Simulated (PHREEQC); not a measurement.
4.2 g of hydrous ferric oxide (600 m²/g; 0.2 weak and 0.005 strong sites per Fe, Dzombak-Morel constants, diffuse double layer) in 1 kg of water with 0.005 mol/kgw of an inert sodium salt and 0.4 mmol/kgw CdCl2, 1.1 mmol/kgw NaH2PO4 and 0.049 mmol/kgw CaCl2, at 25 °C; the pH is set by adding NaOH or the inert anion's acid. O2 is buffered at 0.21 atm. CO2 from the air is kept out. Nothing may precipitate in this run.

Equilibrium calculation in PHREEQC: ion-association model, wateq4f.dat.

| pH | Cd sorbed (%) | P sorbed (%) | Ca sorbed (%) | surface charge σ (C/m²) | surface potential ψ (mV) |
|---|---|---|---|---|---|
| 4 | 0.2 | 100.0 | 0.0 | 0.176 | 175 |
| 4.5 | 1.2 | 100.0 | 0.0 | 0.125 | 160 |
| 5.5 | 30.1 | 100.0 | 0.0 | 0.053 | 120 |
| 6 | 54.6 | 100.0 | 0.1 | 0.032 | 97 |
| 6.5 | 77.3 | 100.0 | 0.3 | 0.018 | 72 |
| 7.5 | 99.5 | 100.0 | 13.2 | 0.003 | 18 |
| 8 | 99.9 | 99.9 | 57.7 | -0.002 | -10 |
| 8.5 | 100.0 | 98.9 | 92.4 | -0.007 | -38 |
| 9.5 | 100.0 | 67.6 | 99.7 | -0.025 | -84 |
| 10 | 100.0 | 32.6 | 99.8 | -0.039 | -102 |

Complexes and solids missing from the database can't appear. H3PO4, which wateq4f.dat lacks, is added to it with the constant of phreeqc.dat. The database has no phosphate complexes of Cd.
